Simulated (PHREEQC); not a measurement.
Part of a PHREEQC output (ion-association model, phreeqc.dat) (species under 1e-09 mol/kgw left out):

```
Initial solution 1.

-----------------------------Solution composition------------------------------

	Elements           Molality       Moles

	Cl                1.200e-01   1.200e-01
	Na                1.368e-01   1.368e-01
	P                 7.200e-03   7.200e-03

----------------------------Description of solution----------------------------

                                       pH  =  10.756      Charge balance
                                       pe  =   4.000
    Specific Conductance (µS/cm,  34°C)  = 16531
                        Density (g/cm³)  =   1.00026
                               Volume (L)  =   1.00786
                        Activity of water  =   0.995
                 Ionic strength (mol/kgw)  =   1.448e-01
                       Mass of water (kg)  =   1.000e+00
                 Total alkalinity (eq/kg)  =   9.600e-03
                       Temperature (°C)  =  34.00
                  Electrical balance (eq)  =  -3.117e-12
 Percent error, 100*(Cat-|An|)/(Cat+|An|)  =  -0.00
                               Iterations  =   8
                                  Total H  = 1.110203e+02
                                  Total O  = 5.553653e+01

----------------------------Distribution of species----------------------------

                                               Log       Log       Log    mole V
   Species          Molality    Activity  Molality  Activity     Gamma  cm³/mol

   OH-             1.517e-03   1.106e-03    -2.819    -2.956    -0.137     -3.35
   H2O             5.551e+01   9.955e-01     1.744    -0.002     0.000     18.12
Cl            1.200e-01
   Cl-             1.200e-01   8.835e-02    -0.921    -1.054    -0.133     18.59
Na            1.368e-01
   Na+             1.363e-01   1.037e-01    -0.866    -0.984    -0.119     -0.61
   NaHPO4-         5.048e-04   3.851e-04    -3.297    -3.414    -0.118     45.00
P             7.200e-03
   HPO4-2          5.811e-03   1.904e-03    -2.236    -2.720    -0.485      7.79
   PO4-3           8.840e-04   5.822e-05    -3.054    -4.235    -1.181    -21.06
   NaHPO4-         5.048e-04   3.851e-04    -3.297    -3.414    -0.118     45.00
   H2PO4-          6.719e-07   5.126e-07    -6.173    -6.290    -0.118     33.53

------------------------------Saturation indices-------------------------------

  Phase               SI** log IAP   log K(307 K,   1 atm)

  H2(g)           -29.58    -32.70   -3.12  H2
  H2O(g)           -1.28     -0.00    1.28  H2O
  Halite           -3.61     -2.04    1.58  NaCl
  O2(g)           -21.22    -24.17   -2.95  O2

**For a gas, SI = log10(fugacity). Fugacity = pressure * phi / 1 atm.
  For ideal gases, phi = 1.
```

### Question
What share of the P does its main species hold, and what mean charge does dissolved P carry?

### Answer
HPO4-2 holds 81 % of the P; over all its species the charge per P is -2.05.

No solid was allowed to form. Rows of some solids may be left out of the saturation table. The pe isn't typed and stays at its default of 4, so the indices of metals, sulfur and redox gases mean little. Solids whose constants lack an enthalpy keep their 25 °C log K in the table.
